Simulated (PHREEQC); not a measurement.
PHREEQC input (ion-association model, phreeqc.dat):

```
SOLUTION 1
  temp 39
  units mol/kgw
  pH 7 charge
  B 0.0064
  F 0.0256
  Cu(2) 0.0832
  N(5) 0.16
END
```

Output (species under 1e-12 mol/kgw left out):

```
Initial solution 1.

-----------------------------Solution composition------------------------------

	Elements           Molality       Moles

	B                 6.400e-03   6.400e-03
	Cu(2)             8.320e-02   8.320e-02
	F                 2.560e-02   2.560e-02
	N(5)              1.600e-01   1.600e-01

----------------------------Description of solution----------------------------

                                       pH  =   2.864      Charge balance
                                       pe  =   4.000
    Specific Conductance (µS/cm,  39°C)  = 19596
                        Density (g/cm³)  =   1.00539
                               Volume (L)  =   1.01042
                        Activity of water  =   0.996
                 Ionic strength (mol/kgw)  =   2.493e-01
                       Mass of water (kg)  =   1.000e+00
                 Total alkalinity (eq/kg)  =  -1.920e-02
                       Temperature (°C)  =  39.00
                  Electrical balance (eq)  =   4.726e-12
 Percent error, 100*(Cat-|An|)/(Cat+|An|)  =   0.00
                               Iterations  =   8
                                  Total H  = 1.110233e+02
                                  Total O  = 5.599167e+01

----------------------------Distribution of species----------------------------

                                               Log       Log       Log    mole V
   Species          Molality    Activity  Molality  Activity     Gamma  cm³/mol

   H+              1.742e-03   1.368e-03    -2.759    -2.864    -0.105      0.00
   OH-             2.921e-11   1.995e-11   -10.535   -10.700    -0.166     -3.02
   H2O             5.551e+01   9.956e-01     1.744    -0.002     0.000     18.15
B             6.400e-03
   BF4-            4.141e-03   3.034e-03    -2.383    -2.518    -0.135     (0)
   H3BO3           1.446e-03   1.532e-03    -2.840    -2.815     0.025     40.13
   BF3OH-          5.139e-04   3.765e-04    -3.289    -3.424    -0.135     (0)
   BF2(OH)2-       2.973e-04   2.179e-04    -3.527    -3.662    -0.135     (0)
   BF(OH)3-        1.403e-06   1.028e-06    -5.853    -5.988    -0.135     (0)
   H2BO3-          1.123e-09   8.225e-10    -8.950    -9.085    -0.135     (0)
Cu(2)         8.320e-02
   Cu+2            8.219e-02   2.455e-02    -1.085    -1.610    -0.525    -25.79
   CuF+            1.010e-03   7.400e-04    -2.996    -3.131    -0.135     (0)
   CuOH+           2.567e-07   1.787e-07    -6.591    -6.748    -0.157     (0)
   Cu2(OH)2+2      1.829e-07   5.271e-08    -6.738    -7.278    -0.540     (0)
   Cu(OH)2         2.566e-10   2.718e-10    -9.591    -9.566     0.025     (0)
F             2.560e-02
   BF4-            4.141e-03   3.034e-03    -2.383    -2.518    -0.135     (0)
   HF              3.677e-03   3.895e-03    -2.434    -2.410     0.025     13.03
   F-              2.145e-03   1.465e-03    -2.669    -2.834    -0.166     -0.82
   CuF+            1.010e-03   7.400e-04    -2.996    -3.131    -0.135     (0)
   BF3OH-          5.139e-04   3.765e-04    -3.289    -3.424    -0.135     (0)
   BF2(OH)2-       2.973e-04   2.179e-04    -3.527    -3.662    -0.135     (0)
   HF2-            3.255e-05   2.385e-05    -4.487    -4.623    -0.135     23.00
   BF(OH)3-        1.403e-06   1.028e-06    -5.853    -5.988    -0.135     (0)
N(5)          1.600e-01
   NO3-            1.600e-01   1.070e-01    -0.796    -0.971    -0.175     31.05

------------------------------Saturation indices-------------------------------

  Phase               SI** log IAP   log K(312 K,   1 atm)

  H2(g)           -13.81    -16.94   -3.13  H2
  H2O(g)           -1.16     -0.00    1.16  H2O
  O2(g)           -51.22    -54.20   -2.98  O2

**For a gas, SI = log10(fugacity). Fugacity = pressure * phi / 1 atm.
  For ideal gases, phi = 1.
```

Precipitation was switched off in this run. Constants without temperature data keep their 25 °C values here. Real BF4- forms and hydrolyses slowly; the run takes it at equilibrium. Rows of some solids may be left out of the saturation table. The pe isn't typed and stays at its default of 4, so the indices of metals, sulfur and redox gases mean little. Solids whose constants lack an enthalpy keep their 25 °C log K in the table.
